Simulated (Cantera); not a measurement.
Cantera run:

```python
import numpy as np
import cantera as ct

gas_names = [...]  # 113 gases of nasa_gas.yaml made of C, F, H, Si
cond_names = """
    C(gr) C6H6(L) C7H8(L) C8H18(L),n-octa Si(cr) Si(L) SiC(b)
""".split()


# ... load() reads the species with a 1 bar reference pressure and builds the phases ...
atoms = {
    'CF4': {'C': 1, 'F': 4},
    'Si': {'Si': 1},
    'H2': {'H': 2},
}
top_T = {'C(gr)': 4500, 'SiC(b)': 3050}  # K; cautious upper limits of use, not melting points


# ... equilibrate(T, P, feed) seeds the gas with the atoms and calls Mixture.equilibrate('TP', solver="vcs", rtol=1e-11, max_steps=5000) ...
results = []
P = 1000  # Pa
for T in [1098, 1298, 1498, 1698, 1898, 2098, 2298, 2498, 2698]:
    for m in [0.015, 0.026, 0.044, 0.075, 0.13, 0.22, 0.38, 0.65, 1.1, 1.9]:
        feed = {'CF4': 1, 'Si': m, 'H2': 11}  # mol
        mix = equilibrate(T, P, feed)
        results.append((T, P, feed, dict(zip(mix.species_names, mix.species_moles))))

for T, P, feed, n in results:
    print(f"{T:7g} {feed['Si']:10.4g}  " + (" + ".join(c for c in cond_names if n.get(c, 0) > 1e-12) or "gas only"))
```

Output:

```
   1098      0.015  C(gr)
   1098      0.026  C(gr)
   1098      0.044  C(gr)
   1098      0.075  C(gr)
   1098       0.13  C(gr)
   1098       0.22  C(gr)
   1098       0.38  C(gr)
   1098       0.65  C(gr)
   1098        1.1  C(gr) + SiC(b)
   1098        1.9  C(gr) + SiC(b)
   1298      0.015  C(gr)
   1298      0.026  C(gr)
   1298      0.044  C(gr)
   1298      0.075  C(gr)
   1298       0.13  C(gr)
   1298       0.22  C(gr)
   1298       0.38  C(gr)
   1298       0.65  C(gr)
   1298        1.1  C(gr) + SiC(b)
   1298        1.9  C(gr) + SiC(b)
   1498      0.015  C(gr)
   1498      0.026  C(gr)
   1498      0.044  C(gr)
   1498      0.075  C(gr)
   1498       0.13  C(gr)
   1498       0.22  C(gr)
   1498       0.38  C(gr)
   1498       0.65  C(gr)
   1498        1.1  C(gr) + SiC(b)
   1498        1.9  C(gr) + SiC(b)
   1698      0.015  C(gr)
   1698      0.026  C(gr)
   1698      0.044  C(gr)
   1698      0.075  C(gr)
   1698       0.13  C(gr)
   1698       0.22  C(gr)
   1698       0.38  C(gr)
   1698       0.65  C(gr)
   1698        1.1  C(gr) + SiC(b)
   1698        1.9  C(gr) + SiC(b)
   1898      0.015  C(gr)
   1898      0.026  C(gr)
   1898      0.044  C(gr)
   1898      0.075  C(gr)
   1898       0.13  C(gr)
   1898       0.22  C(gr)
   1898       0.38  C(gr)
   1898       0.65  C(gr)
   1898        1.1  C(gr) + SiC(b)
   1898        1.9  C(gr) + SiC(b)
   2098      0.015  C(gr)
   2098      0.026  C(gr)
   2098      0.044  C(gr)
   2098      0.075  C(gr)
   2098       0.13  C(gr)
   2098       0.22  C(gr)
   2098       0.38  C(gr)
   2098       0.65  C(gr)
   2098        1.1  C(gr)
   2098        1.9  C(gr) + SiC(b)
   2298      0.015  C(gr)
   2298      0.026  C(gr)
   2298      0.044  C(gr)
   2298      0.075  C(gr)
   2298       0.13  C(gr)
   2298       0.22  C(gr)
   2298       0.38  C(gr)
   2298       0.65  C(gr)
   2298        1.1  C(gr)
   2298        1.9  C(gr) + SiC(b)
   2498      0.015  C(gr)
   2498      0.026  C(gr)
   2498      0.044  C(gr)
   2498      0.075  C(gr)
   2498       0.13  C(gr)
   2498       0.22  C(gr)
   2498       0.38  C(gr)
   2498       0.65  C(gr)
   2498        1.1  C(gr)
   2498        1.9  C(gr)
   2698      0.015  C(gr)
   2698      0.026  C(gr)
   2698      0.044  C(gr)
   2698      0.075  C(gr)
   2698       0.13  C(gr)
   2698       0.22  C(gr)
   2698       0.38  C(gr)
   2698       0.65  C(gr)
   2698        1.1  C(gr)
   2698        1.9  gas only
```

Equilibrium computed with Cantera from the NASA thermochemical tables; the gas is ideal and each condensed phase is pure. The tables' values for SiF2, SiF3 are old estimates.
